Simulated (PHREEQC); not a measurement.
A solution holds 0.028 mol Al2(SO4)3, 7.2e-05 mol K2SO4 and 9.8e-05 mol CaCl2 per kg of water, at 25 °C. Closed to the air; pH follows from the charge balance.

The numbers come from PHREEQC with the ion-association model, wateq4f.dat.

Give the saturation index SI = log(IAP/K) of Boehmite (AlOOH), Gypsum (CaSO4:2H2O), AlumK (KAl(SO4)2:12H2O), Basaluminite (Al4(OH)10SO4), Al(OH)3(a) (Al(OH)3), Gibbsite (Al(OH)3), before anything precipitates. Which could form?

Boehmite +0.29; Gypsum -2.12; AlumK -5.90; Basaluminite +2.83; Al(OH)3(a) -1.93; Gibbsite +0.76. Supersaturated: Boehmite, Basaluminite, Gibbsite. (pH 3.94.)
